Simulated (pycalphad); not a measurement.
All values are pycalphad results on the COST 507 light-alloy database (1999) (1 atm), not direct measurements. The data set is of 1999 and partly superseded.

Which phases does Al-52 at.% Cu hold at 939 K, with what compositions and amounts?

LIQUID with 37.3 at.% Cu and ALCU_EPSILON with 54.6 at.% Cu. The lever rule gives (52 − 37.3)/(54.6 − 37.3) = 0.85 of ALCU_EPSILON and 0.15 of LIQUID.

Which phases does Al-21 at.% Cu hold at 629 K, with what compositions and amounts?

FCC_A1 with 0.40 at.% Cu and ALCU_THETA with 33.0 at.% Cu. The lever rule gives (21 − 0.4)/(33.0 − 0.4) = 0.63 of ALCU_THETA and 0.37 of FCC_A1.

Which phases does Al-22 at.% Cu hold at 733 K, with what compositions and amounts?

FCC_A1 with 1.1 at.% Cu and ALCU_THETA with 32.4 at.% Cu. The lever rule gives (22 − 1.1)/(32.4 − 1.1) = 0.67 of ALCU_THETA and 0.33 of FCC_A1.

Which phases does Al-72 at.% Cu hold at 965 K, with what compositions and amounts?

GAMMA_D83 with 68.9 at.% Cu and BCC_A2 with 75.0 at.% Cu. The lever rule gives (72 − 68.9)/(75.0 − 68.9) = 0.51 of BCC_A2 and 0.49 of GAMMA_D83.

Database names, with the compositions (at.%) that they take in these runs: GAMMA_D83: Cu 63-69 Al 31-37; ALCU_EPSILON: Cu 54-58 Al 42-46; ALCU_THETA: Al 67 Cu 32. FCC_A1 is fcc; BCC_A2 is bcc.
